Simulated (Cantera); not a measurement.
Metals in furnace atmospheres: Fe + NH3 + CO

A closed system holds: 1 mol Fe, 4 mol NH3, 14 mol CO, at 0.0800 bar.

These are equilibrium values from Cantera (NASA tables, ideal gas, pure condensed phases), not measurements of a reactor. Candidate condensed phases: C, C6H6, C7H8, C8H18, Fe, Fe(CO)5, FeO, Fe(OH)2, Fe(OH)3, Fe2O3, Fe3O4, H2O; 140 gas species. Condensed phases not in the tables: cementite and carbon dissolved in iron. Rates play no part.

```json
[
 {"T (K)": "1250", "x CO": "0.636", "x H2": "0.273", "x N2": "0.0910", "x Fe": "3.10e-9", "n C(graphite)": "0.00955", "n Fe(γ)": "1.00", "n Fe(δ)": "0", "n Fe(l)": "0"},
 {"T (K)": "1350", "x CO": "0.636", "x H2": "0.273", "x N2": "0.0909", "x Fe": "5.37e-8", "n C(graphite)": "0.00192", "n Fe(γ)": "1.000", "n Fe(δ)": "0", "n Fe(l)": "0"},
 {"T (K)": "1450", "x CO": "0.636", "x H2": "0.273", "x N2": "0.0909", "x Fe": "6.24e-7", "n C(graphite)": "0", "n Fe(γ)": "1.000", "n Fe(δ)": "0", "n Fe(l)": "0"},
 {"T (K)": "1550", "x CO": "0.636", "x H2": "0.273", "x N2": "0.0909", "x Fe": "5.24e-6", "n C(graphite)": "0", "n Fe(γ)": "1.000", "n Fe(δ)": "0", "n Fe(l)": "0"},
 {"T (K)": "1650", "x CO": "0.636", "x H2": "0.273", "x N2": "0.0909", "x Fe": "3.38e-5", "n C(graphite)": "0", "n Fe(γ)": "0.999", "n Fe(δ)": "0", "n Fe(l)": "0"},
 {"T (K)": "1750", "x CO": "0.636", "x H2": "0.272", "x N2": "0.0908", "x Fe": "0.000174", "n C(graphite)": "0", "n Fe(γ)": "0", "n Fe(δ)": "0.996", "n Fe(l)": "0"},
 {"T (K)": "1850", "x CO": "0.636", "x H2": "0.272", "x N2": "0.0908", "x Fe": "0.000732", "n C(graphite)": "0", "n Fe(γ)": "0", "n Fe(δ)": "0", "n Fe(l)": "0.984"},
 {"T (K)": "1950", "x CO": "0.634", "x H2": "0.271", "x N2": "0.0905", "x Fe": "0.00256", "n C(graphite)": "0", "n Fe(γ)": "0", "n Fe(δ)": "0", "n Fe(l)": "0.943"}
]
```
x: gas mole fraction; n: condensed amount in mol.

From 1250 K to 1350 K the condensed part is C(graphite) + Fe(γ). From 1450 K to 1650 K the condensed part is Fe(γ). At 1750 K the condensed part is Fe(δ). From 1850 K to 1950 K the condensed part is Fe(l).
